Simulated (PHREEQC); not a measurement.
Make-up at 25 °C: 0.023 mol/kgw KOH, 0.024 mol/kgw LiNO3 and 0.00011 mol/kgw MgBr2. Closed to the air; pH follows from the charge balance.

The numbers come from PHREEQC with the ion-association model, wateq4f.dat.

Task: The ionic strength comes out as 0.0471 mol/kgw. What activity coefficients do Br-, Mg+2, NO3-, Li+, K+ get?

Result: Br- 0.82, Mg+2 0.49, NO3- 0.81, Li+ 0.84, K+ 0.82.

This is a speciation only: nothing precipitates in the calculation. The solution is supersaturated, for example in Brucite, so a real one may precipitate; this is no full list.
